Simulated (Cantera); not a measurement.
Input (Python, Cantera) and output of one run.

```python
import numpy as np
import cantera as ct

gas_names = [...]  # 123 gases of nasa_gas.yaml made of C, H, O, Si
cond_names = """
    C(gr) C6H6(L) C7H8(L) C8H18(L),n-octa H2O(s) H2O(L) Si(cr) Si(L) SiC(b) SiO2(Lqz) SiO2(hqz) SiO2(L)
""".split()


# ... load() reads the species with a 1 bar reference pressure and builds the phases ...
atoms = {
    'SiC': {'Si': 1, 'C': 1},
    'O2': {'O': 2},
    'H2': {'H': 2},
}
top_T = {'C(gr)': 4500, 'SiC(b)': 3050}  # K; cautious upper limits of use, not melting points


# ... equilibrate(T, P, feed) seeds the gas with the atoms and calls Mixture.equilibrate('TP', solver="vcs", rtol=1e-11, max_steps=5000) ...
results = []
P = 3.4  # Pa
for T in [973, 1023, 1073, 1123, 1173, 1223, 1273, 1323, 1373, 1423, 1473]:
    for m in [22, 42, 62, 82, 100, 120, 140, 160, 180, 200, 220]:
        feed = {'SiC': 1, 'O2': 0.011, 'H2': m}  # mol
        mix = equilibrate(T, P, feed)
        results.append((T, P, feed, dict(zip(mix.species_names, mix.species_moles))))

for T, P, feed, n in results:
    print(f"{T:7g} {feed['H2']:10.4g}  " + (" + ".join(c for c in cond_names if n.get(c, 0) > 1e-12) or "gas only"))
```

Result:

```
    973         22  SiC(b) + SiO2(hqz)
    973         42  SiC(b) + SiO2(hqz)
    973         62  SiC(b) + SiO2(hqz)
    973         82  SiC(b) + SiO2(hqz)
    973        100  SiC(b) + SiO2(hqz)
    973        120  SiC(b) + SiO2(hqz)
    973        140  SiC(b) + SiO2(hqz)
    973        160  SiC(b) + SiO2(hqz)
    973        180  SiC(b) + SiO2(hqz)
    973        200  SiC(b) + SiO2(hqz)
    973        220  SiC(b) + SiO2(hqz)
   1023         22  SiC(b) + SiO2(hqz)
   1023         42  SiC(b) + SiO2(hqz)
   1023         62  SiC(b) + SiO2(hqz)
   1023         82  SiC(b) + SiO2(hqz)
   1023        100  SiC(b) + SiO2(hqz)
   1023        120  SiC(b) + SiO2(hqz)
   1023        140  SiC(b) + SiO2(hqz)
   1023        160  SiC(b) + SiO2(hqz)
   1023        180  SiC(b) + SiO2(hqz)
   1023        200  SiC(b) + SiO2(hqz)
   1023        220  SiC(b) + SiO2(hqz)
   1073         22  SiC(b) + SiO2(hqz)
   1073         42  SiC(b) + SiO2(hqz)
   1073         62  SiC(b) + SiO2(hqz)
   1073         82  SiC(b) + SiO2(hqz)
   1073        100  SiC(b) + SiO2(hqz)
   1073        120  SiC(b) + SiO2(hqz)
   1073        140  SiC(b) + SiO2(hqz)
   1073        160  SiC(b) + SiO2(hqz)
   1073        180  SiC(b)
   1073        200  SiC(b)
   1073        220  SiC(b)
   1123         22  SiC(b) + SiO2(hqz)
   1123         42  SiC(b)
   1123         62  SiC(b)
   1123         82  SiC(b)
   1123        100  SiC(b)
   1123        120  SiC(b)
   1123        140  SiC(b)
   1123        160  SiC(b)
   1123        180  SiC(b)
   1123        200  SiC(b)
   1123        220  SiC(b)
   1173         22  SiC(b)
   1173         42  SiC(b)
   1173         62  SiC(b)
   1173         82  SiC(b)
   1173        100  SiC(b)
   1173        120  SiC(b)
   1173        140  SiC(b)
   1173        160  SiC(b)
   1173        180  SiC(b)
   1173        200  SiC(b)
   1173        220  SiC(b)
   1223         22  SiC(b)
   1223         42  SiC(b)
   1223         62  SiC(b)
   1223         82  SiC(b)
   1223        100  SiC(b)
   1223        120  SiC(b)
   1223        140  SiC(b)
   1223        160  SiC(b)
   1223        180  SiC(b)
   1223        200  SiC(b)
   1223        220  SiC(b)
   1273         22  SiC(b)
   1273         42  SiC(b)
   1273         62  SiC(b)
   1273         82  SiC(b)
   1273        100  SiC(b)
   1273        120  SiC(b)
   1273        140  SiC(b)
   1273        160  SiC(b)
   1273        180  SiC(b)
   1273        200  SiC(b)
   1273        220  SiC(b)
   1323         22  SiC(b)
   1323         42  SiC(b)
   1323         62  SiC(b)
   1323         82  SiC(b)
   1323        100  SiC(b)
   1323        120  SiC(b)
   1323        140  SiC(b)
   1323        160  SiC(b)
   1323        180  SiC(b)
   1323        200  SiC(b)
   1323        220  SiC(b)
   1373         22  SiC(b)
   1373         42  SiC(b)
   1373         62  SiC(b)
   1373         82  SiC(b)
   1373        100  SiC(b)
   1373        120  SiC(b)
   1373        140  SiC(b)
   1373        160  SiC(b)
   1373        180  SiC(b)
   1373        200  SiC(b)
   1373        220  SiC(b)
   1423         22  SiC(b)
   1423         42  SiC(b)
   1423         62  SiC(b)
   1423         82  SiC(b)
   1423        100  SiC(b)
   1423        120  SiC(b)
   1423        140  SiC(b)
   1423        160  SiC(b)
   1423        180  SiC(b)
   1423        200  SiC(b)
   1423        220  SiC(b)
   1473         22  SiC(b)
   1473         42  SiC(b)
   1473         62  SiC(b)
   1473         82  SiC(b)
   1473        100  SiC(b)
   1473        120  SiC(b)
   1473        140  SiC(b)
   1473        160  SiC(b)
   1473        180  SiC(b)
   1473        200  SiC(b)
   1473        220  SiC(b)
```

These are equilibrium values from Cantera (NASA tables, ideal gas, pure condensed phases), not measurements of a reactor. Mutual solubility and eutectic melting of coexisting phases are not modelled.
